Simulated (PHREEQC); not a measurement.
Part of a PHREEQC output (ion-association model, wateq4f.dat) (species under 1e-09 mol/kgw left out):

```
Initial solution 1.

-----------------------------Solution composition------------------------------

	Elements           Molality       Moles

	Ca                2.000e-02   2.000e-02
	Cu(2)             5.300e-02   5.300e-02
	Mn(2)             5.800e-02   5.800e-02
	N(5)              1.900e+00   1.900e+00
	S(6)              1.110e-01   1.110e-01

----------------------------Description of solution----------------------------

                                       pH  =  -0.101      Charge balance
                                       pe  =   4.000
                        Activity of water  =   0.934
                 Ionic strength (mol/kgw)  =   2.097e+00
                       Mass of water (kg)  =   1.000e+00
                 Total alkalinity (eq/kg)  =  -1.860e+00
                       Temperature (°C)  =  40.00
                  Electrical balance (eq)  =   2.632e-10
 Percent error, 100*(Cat-|An|)/(Cat+|An|)  =   0.00
                               Iterations  =  10
                                  Total H  = 1.128724e+02
                                  Total O  = 6.165022e+01

----------------------------Distribution of species----------------------------

                                               Log       Log       Log    mole V
   Species          Molality    Activity  Molality  Activity     Gamma  cm³/mol

   H+              1.753e+00   1.262e+00     0.244     0.101    -0.143      0.00
   H2O             5.551e+01   9.343e-01     1.744    -0.029     0.000     18.16
Ca            2.000e-02
   Ca+2            1.657e-02   4.692e-03    -1.781    -2.329    -0.548     (0)
   CaHSO4+         3.208e-03   3.357e-03    -2.494    -2.474     0.020     (0)
   CaSO4           2.266e-04   3.672e-04    -3.645    -3.435     0.210     (0)
Cu(2)         5.300e-02
   Cu+2            5.259e-02   8.660e-03    -1.279    -2.062    -0.783     (0)
   CuSO4           4.133e-04   6.699e-04    -3.384    -3.174     0.210     (0)
Mn(2)         5.800e-02
   Mn+2            4.344e-02   7.153e-03    -1.362    -2.146    -0.783     (0)
   Mn(NO3)2        1.421e-02   2.303e-02    -1.847    -1.638     0.210     (0)
   MnSO4           3.538e-04   5.734e-04    -3.451    -3.242     0.210     (0)
N(5)          1.900e+00
   NO3-            1.872e+00   9.138e-01     0.272    -0.039    -0.311     (0)
   Mn(NO3)2        1.421e-02   2.303e-02    -1.847    -1.638     0.210     (0)
S(6)          1.110e-01
   HSO4-           1.035e-01   5.952e-02    -0.985    -1.225    -0.240     (0)
   SO4-2           3.262e-03   3.433e-04    -2.487    -3.464    -0.978     (0)
   CaHSO4+         3.208e-03   3.357e-03    -2.494    -2.474     0.020     (0)
   CuSO4           4.133e-04   6.699e-04    -3.384    -3.174     0.210     (0)
   MnSO4           3.538e-04   5.734e-04    -3.451    -3.242     0.210     (0)
   CaSO4           2.266e-04   3.672e-04    -3.645    -3.435     0.210     (0)

------------------------------Saturation indices-------------------------------

  Phase               SI** log IAP   log K(313 K,   1 atm)

  Antlerite       -18.46    -10.17    8.29  Cu3(OH)4SO4
  Birnessite      -38.21      5.39   43.60  MnO2
  Brochantite     -27.84    -12.50   15.34  Cu4(OH)6SO4
  Chalcanthite     -3.08     -5.67   -2.59  CuSO4:5H2O
  Cu(OH)2         -10.43     -2.32    8.10  Cu(OH)2
  Cu2(OH)3NO3     -13.19     -4.56    8.63  Cu2(OH)3NO3
  CuOCuSO4        -18.10     -7.82   10.28  CuO:CuSO4
  CuSO4            -7.90     -5.53    2.37  CuSO4
  Gypsum           -1.25     -5.85   -4.60  CaSO4:2H2O
  H2(g)            -7.80    -11.01   -3.21  H2
  H2O(g)           -1.17     -0.03    1.14  H2O
  Hausmannite     -56.86      0.64   57.50  Mn3O4
  Langite         -27.93    -12.53   15.40  Cu4(OH)6SO4:H2O
  Manganite       -23.85      1.49   25.34  MnOOH
  MnSO4            -7.74     -5.61    2.13  MnSO4
  Nsutite         -37.17      5.39   42.56  MnO2
  O2(g)           -62.83    -65.81   -2.98  O2
  Portlandite     -24.30     -2.59   21.71  Ca(OH)2
  Pyrochroite     -17.61     -2.41   15.20  Mn(OH)2
  Pyrolusite      -33.70      5.39   39.09  MnO2
  Tenorite         -9.38     -2.29    7.08  CuO

**For a gas, SI = log10(fugacity). Fugacity = pressure * phi / 1 atm.
  For ideal gases, phi = 1.
```

### Question
What share of the N does its main species hold, and what mean charge does dissolved N carry?

### Answer
NO3- holds 99 % of the N; over all its species the charge per N is -0.99.

Precipitation was switched off in this run. Ionic strength above about 0.7 mol/kgw puts this run outside the model's range. Species that the database lacks are ignored. Away from 25 °C the constants follow the database's enthalpies or fits; those with neither stay at their 25 °C values. Rows of some solids may be left out of the saturation table. The pe isn't typed and stays at its default of 4, so the indices of metals, sulfur and redox gases mean little. Solids whose constants lack an enthalpy keep their 25 °C log K in the table.
